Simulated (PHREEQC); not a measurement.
Dissolve 0.16 mol NiCl2, 0.17 mol Pb(NO3)2 and 0.0086 mol ZnBr2 per kg of water at 25 °C. Closed to the air; pH follows from the charge balance.

Computed with PHREEQC (ion-association model with the Debye-Hückel limiting law, wateq4f.dat).

Task: Give the saturation index SI = log(IAP/K) of Pb(OH)2 (Pb(OH)2), Ni(OH)2 (Ni(OH)2), Cotunnite (PbCl2), before anything precipitates. Which could form?

Result: Pb(OH)2 -2.95; Ni(OH)2 -5.55; Cotunnite -0.12. All of them are undersaturated. (pH 4.03.)

Caution: at this ionic strength the ion-association model is outside its range; a Pitzer model would be the better tool where its parameters exist.

A positive SI says that a solid can form, not how fast.
